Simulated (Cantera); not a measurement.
A closed system holds: 1 mol Si, 1.7 mol CO2, a varied amount of H2, at 0.740 bar.

Cantera equilibrium calculation (NASA polynomials, part measured and part estimated; ideal gas, pure solids and liquids). Candidate condensed phases: C, C6H6, C7H8, C8H18, H2O, Si, SiC, SiO2; 123 gas species. Mutual solubility and eutectic melting of coexisting phases are not modelled. The tables hold silica as quartz up to 1696 K and as liquid above; real silica turns to tridymite and cristobalite and melts near 1996 K. Equilibrium is a limit: real reactors are often held back by kinetics, nucleation or transport.

Stable condensed phases, one row left out:

```
T in K \ n(H2) in mol
         1.5 2.3 3.7 5.9 9.5  15  24  39  62
   2073    A   A   A   A   A   A   A   A   B
   1973    A   A   A   A   A   A   A   A   A
   1873    C   C   C   A   A   A   A   A   A
   1773    C   C   C   C   C   C   A   A   A
   1673    D   D   C   C   C   C   C   C   C
   1573    D   D   D   D   D   E   C   C   C
   1473    D   D   D   D   D   D   D   D   D
   1273    D   D   D   D   D   D   D   D   A
```

A: SiO2; B: gas only; C: SiC + SiO2; D: C + SiO2; E: C + SiC + SiO2.

Task: Give the row for 1373 K.

Result: 1.5: C + SiO2; 2.3: C + SiO2; 3.7: C + SiO2; 5.9: C + SiO2; 9.5: C + SiO2; 15: C + SiO2; 24: C + SiO2; 39: C + SiO2; 62: C + SiO2.
